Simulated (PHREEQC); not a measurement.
Predominance of Fe at 25 °C: total Fe 1e-06 mol/kgw, in an inert sodium salt; pH is set by adding NaOH or an inert acid, and the ionic strength runs from 0.010 to 0.33 mol/kgw over the map. No CO2 enters from the air. The second axis is log10 of total P in mol/kgw; Fe is present as Fe(3), under 0.21 atm of O2. The run lets Goethite, Strengite precipitate or redissolve, and no other solid.  Each point names the form that holds most of the Fe.

The numbers come from PHREEQC with the ion-association model, wateq4f.dat.

```
log total P | pH from 1 to 9 in steps of 0.5
  -1.2 | B  B  B  B  C  C  C  C  A  A  A  A  A  A  A  A  A
 -1.53 | B  B  B  B  C  C  C  A  A  A  A  A  A  A  A  A  A
 -1.87 | B  B  B  B  C  C  A  A  A  A  A  A  A  A  A  A  A
  -2.2 | B  B  B  B  C  C  A  A  A  A  A  A  A  A  A  A  A
 -2.53 | B  B  B  B  C  A  A  A  A  A  A  A  A  A  A  A  A
 -2.87 | B  B  B  B  A  A  A  A  A  A  A  A  A  A  A  A  A
  -3.2 | B  B  B  B  A  A  A  A  A  A  A  A  A  A  A  A  A
 -3.53 | B  B  B  A  A  A  A  A  A  A  A  A  A  A  A  A  A
 -3.87 | B  B  B  A  A  A  A  A  A  A  A  A  A  A  A  A  A
  -4.2 | D  B  B  A  A  A  A  A  A  A  A  A  A  A  A  A  A
 -4.53 | D  D  B  A  A  A  A  A  A  A  A  A  A  A  A  A  A
 -4.87 | D  D  A  A  A  A  A  A  A  A  A  A  A  A  A  A  A
  -5.2 | D  D  A  A  A  A  A  A  A  A  A  A  A  A  A  A  A
```

Key: A = Goethite (solid), B = FeH2PO4+2, C = Strengite (solid), D = Fe+3.

Phases and species missing from the database can't appear, and slow reactions may keep a real system off this map. H3PO4, which wateq4f.dat lacks, is added to it with the constant of phreeqc.dat.
